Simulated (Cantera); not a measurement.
# Adiabatic ignition

An adiabatic, constant-volume homogeneous reactor starts with 6.93 % CH4, 19.6 % O2, 73.5 % N2, at 1750 K and 1600000 Pa.

Cantera simulation using GRI-Mech 3.0 (53 species, 325 reactions); the numbers are that mechanism's predictions, not measurements. The pressure lies above the range GRI-Mech 3.0 was tuned for (to about 10 atm). Above 3000 K some thermodynamic fits are extrapolated.

| t (s) | T (K) | P (bar) | x CH4 | x O2 | x CH2O | x H2O2 | x O |
|---|---|---|---|---|---|---|---|
| 7.00e-6 | 1759 | 16.1 | 0.0667 | 0.194 | 0.000839 | 2.51e-6 | 3.95e-6 |
| 3.05e-5 | 3081 | 28.8 | <1e-12 | 0.0547 | 1.15e-9 | 2.89e-6 | 0.00652 |
| 0.000133 | 3059 | 28.6 | <1e-12 | 0.0486 | 1.13e-9 | 2.65e-6 | 0.00573 |
| 0.000581 | 3058 | 28.6 | <1e-12 | 0.0484 | 1.13e-9 | 2.64e-6 | 0.00570 |
| 0.00253 | 3058 | 28.6 | <1e-12 | 0.0484 | 1.13e-9 | 2.64e-6 | 0.00570 |
| 0.0111 | 3058 | 28.6 | <1e-12 | 0.0484 | 1.13e-9 | 2.64e-6 | 0.00570 |
| 0.0482 | 3058 | 28.6 | <1e-12 | 0.0484 | 1.13e-9 | 2.64e-6 | 0.00570 |
| 0.210 | 3058 | 28.6 | <1e-12 | 0.0484 | 1.13e-9 | 2.64e-6 | 0.00570 |
| 0.917 | 3058 | 28.6 | <1e-12 | 0.0484 | 1.13e-9 | 2.64e-6 | 0.00570 |
| 4.00 | 3058 | 28.6 | <1e-12 | 0.0484 | 1.13e-9 | 2.64e-6 | 0.00570 |
x: mole fraction; the columns are a selection and need not sum to one.

```json
{
 "time_of_steepest_temperature_rise": "14.0 µs",
 "temperature at 4.00 s": "3058 K",
 "equilibrium_temperature": "3058 K",
 "x(CH4) at 4.00 s": "<1e-12 (gas-phase equilibrium <1e-12)",
 "x(O2) at 4.00 s": "0.0484 (gas-phase equilibrium 0.0484)",
 "x(CH2O) at 4.00 s": "1.13e-9 (gas-phase equilibrium 1.13e-9)"
}
```
